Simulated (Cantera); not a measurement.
Cantera run:

```python
import numpy as np
import cantera as ct

gas_names = """
    C CH CH2 CH3 CH2OH CH3O CH4 CH3OH CO CO2 COOH C2 C2H CHCO,ketyl C2H2,acetylene C2H2,vinylidene
    CH2CO,ketene C2H3,vinyl CH3CO,acetyl C2H4 C2H4O,ethylen CH3CHO,ethanal CH3COOH (HCOOH)2 C2H5 C2H6
    CH3OCH3 C2H5OH C2O C3 C3H3,propargyl C3H4,allene C3H4,propyne C3H4,cyclo- C3H5,allyl C3H6,propylene
    C3H6,cyclo- C3H6O C3H7,n-propyl C3H7,i-propyl C3H8 C3H8O,1propanol C3H8O,2propanol C3O2 C4 C4H2
    C4H4,1,3-cyclo- C4H6,butadiene C4H6,2-butyne C4H6,cyclo- C4H8,1-butene C4H8,cis2-buten
    C4H8,tr2-butene C4H8,isobutene C4H8,cyclo- (CH3COOH)2 C4H9,n-butyl C4H9,i-butyl C4H9,s-butyl
    C4H9,t-butyl C4H10,isobutane C4H10,n-butane C5 C5H6,1,3cyclo- C5H8,cyclo- C5H10,1-pentene
    C5H10,cyclo- C5H11,pentyl C5H11,t-pentyl C5H12,n-pentane C5H12,i-pentane CH3C(CH3)2CH3 C6H2
    C6H5,phenyl C6H5O,phenoxy C6H6 C6H5OH,phenol C6H10,cyclo- C6H12,1-hexene C6H12,cyclo- C6H13,n-hexyl
    C7H7,benzyl C7H8 C7H8O,cresol C7H14,1-heptene C7H15,n-heptyl C7H16,n-heptane C8H8,styrene
    C8H10,ethylbenz C8H16,1-octene C8H17,n-octyl C8H18,isooctane C8H18,n-octane C9H19,n-nonyl
    C10H8,naphthale C10H21,n-decyl C12H9,o-bipheny C12H10,bipheny H HCO HO2 H2 HCHO,formaldehy HCOOH H2O
    H2O2 O OH O2 O3 Si SiC SiC2 SiC4H12 SiH SiH2 SiH3 SiH4 SiO SiO2 Si2 Si2C Si3
""".split()
cond_names = """
    C(gr) C6H6(L) C7H8(L) C8H18(L),n-octa H2O(s) H2O(L) Si(cr) Si(L) SiC(b) SiO2(Lqz) SiO2(hqz) SiO2(L)
""".split()


def load(file, names, dense=False):
    # The tables refer to 1 bar. Condensed volumes are neglected.
    table = {s.name: s for s in ct.Species.list_from_file(file)}
    out = []
    for n in names:
        d = dict(table[n].input_data)
        d["thermo"] = dict(d["thermo"], **{"reference-pressure": 1e5})
        if dense:
            d["equation-of-state"] = {"model": "constant-volume", "density": "1e6 g/cm^3"}
        out.append(ct.Species.from_dict(d))
    return out


gas = ct.Solution(thermo="ideal-gas", species=load("nasa_gas.yaml", gas_names))
cond = {s.name: ct.Solution(thermo="fixed-stoichiometry", species=[s], name=s.name)
        for s in load("nasa_condensed.yaml", cond_names, dense=True)}
atoms = {
    'Si': {'Si': 1},
    'CO2': {'C': 1, 'O': 2},
    'H2': {'H': 2},
}
top_T = {'C(gr)': 4500, 'SiC(b)': 3050}  # K; cautious upper limits of use, not melting points


def equilibrate(T, P, feed):
    n = {}
    for name, mol in feed.items():
        for a, k in atoms[name].items():
            n[a] = n.get(a, 0.0) + k * mol
    gas.TPX = T, P, n
    mass = sum(n.values()) * gas.mean_molecular_weight
    gas.equilibrate("TP")
    valid = [c for c in cond.values() if c.min_temp <= T <= top_T.get(c.name, c.max_temp)]
    mix = ct.Mixture([(gas, mass / gas.mean_molecular_weight)] + [(c, 0.0) for c in valid])
    mix.T, mix.P = T, P
    mix.equilibrate("TP", solver="vcs", rtol=1e-11, max_steps=5000)
    return mix


results = []
P = 1000  # Pa
for T in [1623, 1648, 1673, 1698, 1723, 1748, 1773, 1798, 1823, 1848, 1873, 1898, 1923]:
    for m in [0.039, 0.053, 0.074, 0.1, 0.14, 0.2, 0.27, 0.38, 0.52, 0.72, 1]:
        feed = {'Si': 1, 'CO2': m, 'H2': 1.8}  # mol
        mix = equilibrate(T, P, feed)
        results.append((T, P, feed, dict(zip(mix.species_names, mix.species_moles))))

for T, P, feed, n in results:
    print(f"{T:7g} {feed['CO2']:10.4g}  " + (" + ".join(c for c in cond_names if n.get(c, 0) > 1e-12) or "gas only"))
```

Result:

```
   1623      0.039  Si(cr) + SiC(b)
   1623      0.053  Si(cr) + SiC(b)
   1623      0.074  Si(cr) + SiC(b)
   1623        0.1  Si(cr) + SiC(b)
   1623       0.14  Si(cr) + SiC(b)
   1623        0.2  Si(cr) + SiC(b)
   1623       0.27  Si(cr) + SiC(b)
   1623       0.38  SiC(b)
   1623       0.52  SiC(b) + SiO2(hqz)
   1623       0.72  SiC(b) + SiO2(hqz)
   1623          1  SiC(b) + SiO2(hqz)
   1648      0.039  Si(cr) + SiC(b)
   1648      0.053  Si(cr) + SiC(b)
   1648      0.074  Si(cr) + SiC(b)
   1648        0.1  Si(cr) + SiC(b)
   1648       0.14  Si(cr) + SiC(b)
   1648        0.2  Si(cr) + SiC(b)
   1648       0.27  Si(cr) + SiC(b)
   1648       0.38  SiC(b)
   1648       0.52  SiC(b)
   1648       0.72  SiC(b)
   1648          1  SiC(b)
   1673      0.039  Si(cr) + SiC(b)
   1673      0.053  Si(cr) + SiC(b)
   1673      0.074  Si(cr) + SiC(b)
   1673        0.1  Si(cr) + SiC(b)
   1673       0.14  Si(cr) + SiC(b)
   1673        0.2  Si(cr) + SiC(b)
   1673       0.27  Si(cr) + SiC(b)
   1673       0.38  SiC(b)
   1673       0.52  SiC(b)
   1673       0.72  SiC(b)
   1673          1  SiC(b)
   1698      0.039  Si(L) + SiC(b)
   1698      0.053  Si(L) + SiC(b)
   1698      0.074  Si(L) + SiC(b)
   1698        0.1  Si(L) + SiC(b)
   1698       0.14  Si(L) + SiC(b)
   1698        0.2  Si(L) + SiC(b)
   1698       0.27  Si(L) + SiC(b)
   1698       0.38  SiC(b)
   1698       0.52  SiC(b)
   1698       0.72  SiC(b)
   1698          1  gas only
   1723      0.039  Si(L) + SiC(b)
   1723      0.053  Si(L) + SiC(b)
   1723      0.074  Si(L) + SiC(b)
   1723        0.1  Si(L) + SiC(b)
   1723       0.14  Si(L) + SiC(b)
   1723        0.2  Si(L) + SiC(b)
   1723       0.27  Si(L) + SiC(b)
   1723       0.38  SiC(b)
   1723       0.52  SiC(b)
   1723       0.72  SiC(b)
   1723          1  gas only
   1748      0.039  Si(L) + SiC(b)
   1748      0.053  Si(L) + SiC(b)
   1748      0.074  Si(L) + SiC(b)
   1748        0.1  Si(L) + SiC(b)
   1748       0.14  Si(L) + SiC(b)
   1748        0.2  Si(L) + SiC(b)
   1748       0.27  Si(L) + SiC(b)
   1748       0.38  SiC(b)
   1748       0.52  SiC(b)
   1748       0.72  SiC(b)
   1748          1  gas only
   1773      0.039  Si(L) + SiC(b)
   1773      0.053  Si(L) + SiC(b)
   1773      0.074  Si(L) + SiC(b)
   1773        0.1  Si(L) + SiC(b)
   1773       0.14  Si(L) + SiC(b)
   1773        0.2  Si(L) + SiC(b)
   1773       0.27  Si(L) + SiC(b)
   1773       0.38  SiC(b)
   1773       0.52  SiC(b)
   1773       0.72  SiC(b)
   1773          1  gas only
   1798      0.039  Si(L) + SiC(b)
   1798      0.053  Si(L) + SiC(b)
   1798      0.074  Si(L) + SiC(b)
   1798        0.1  Si(L) + SiC(b)
   1798       0.14  Si(L) + SiC(b)
   1798        0.2  Si(L) + SiC(b)
   1798       0.27  Si(L) + SiC(b)
   1798       0.38  Si(L) + SiC(b)
   1798       0.52  SiC(b)
   1798       0.72  SiC(b)
   1798          1  gas only
   1823      0.039  Si(L) + SiC(b)
   1823      0.053  Si(L) + SiC(b)
   1823      0.074  Si(L) + SiC(b)
   1823        0.1  Si(L) + SiC(b)
   1823       0.14  Si(L) + SiC(b)
   1823        0.2  Si(L) + SiC(b)
   1823       0.27  Si(L) + SiC(b)
   1823       0.38  Si(L) + SiC(b)
   1823       0.52  SiC(b)
   1823       0.72  SiC(b)
   1823          1  gas only
   1848      0.039  Si(L) + SiC(b)
   1848      0.053  Si(L) + SiC(b)
   1848      0.074  Si(L) + SiC(b)
   1848        0.1  Si(L) + SiC(b)
   1848       0.14  Si(L) + SiC(b)
   1848        0.2  Si(L) + SiC(b)
   1848       0.27  Si(L) + SiC(b)
   1848       0.38  Si(L) + SiC(b)
   1848       0.52  SiC(b)
   1848       0.72  SiC(b)
   1848          1  gas only
   1873      0.039  Si(L) + SiC(b)
   1873      0.053  Si(L) + SiC(b)
   1873      0.074  Si(L) + SiC(b)
   1873        0.1  Si(L) + SiC(b)
   1873       0.14  Si(L) + SiC(b)
   1873        0.2  Si(L) + SiC(b)
   1873       0.27  Si(L) + SiC(b)
   1873       0.38  Si(L) + SiC(b)
   1873       0.52  SiC(b)
   1873       0.72  SiC(b)
   1873          1  gas only
   1898      0.039  Si(L) + SiC(b)
   1898      0.053  Si(L) + SiC(b)
   1898      0.074  Si(L) + SiC(b)
   1898        0.1  Si(L) + SiC(b)
   1898       0.14  Si(L) + SiC(b)
   1898        0.2  Si(L) + SiC(b)
   1898       0.27  Si(L) + SiC(b)
   1898       0.38  Si(L) + SiC(b)
   1898       0.52  SiC(b)
   1898       0.72  SiC(b)
   1898          1  gas only
   1923      0.039  Si(L) + SiC(b)
   1923      0.053  Si(L) + SiC(b)
   1923      0.074  Si(L) + SiC(b)
   1923        0.1  Si(L) + SiC(b)
   1923       0.14  Si(L) + SiC(b)
   1923        0.2  Si(L) + SiC(b)
   1923       0.27  Si(L) + SiC(b)
   1923       0.38  Si(L) + SiC(b)
   1923       0.52  SiC(b)
   1923       0.72  SiC(b)
   1923          1  gas only
```

These are equilibrium values from Cantera (NASA tables, ideal gas, pure condensed phases), not measurements of a reactor. Mutual solubility and eutectic melting of coexisting phases are not modelled. The tables hold silica as quartz up to 1696 K and as liquid above; real silica turns to tridymite and cristobalite and melts near 1996 K.
